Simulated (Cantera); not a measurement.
Predominance diagram of Cu at 725 K against the partial pressures of O2 and H2O (log10, bar). Source: NASA polynomial tables (part measured, part estimated), evaluated in Cantera. Candidates: Cu(s), CuO(s), Cu(OH)2(s), Cu2O(s). Only these pure phases compete in this equilibrium. 

Task: Which phase is stable at these pairs, and which metal-bearing vapour leads over it? (-51.4, -19.6); (-41.7, -9.8); (-48.2, -22.1); (-28.9, -22.1); (-44.9, -12.3); (-32.1, -22.1); (-41.7, -7.4)

Result: 
```
log p(O2)  log p(H2O)  phase  chief vapour  log p (bar)
---------  ----------  -----  ------------  -----------
-51.4           -19.6  Cu(s)            Cu        -17.4
-41.7            -9.8  Cu(s)            Cu        -17.4
-48.2           -22.1  Cu(s)            Cu        -17.4
-28.9           -22.1  Cu(s)            Cu        -17.4
-44.9           -12.3  Cu(s)            Cu        -17.4
-32.1           -22.1  Cu(s)            Cu        -17.4
-41.7            -7.4  Cu(s)            Cu        -17.4
```
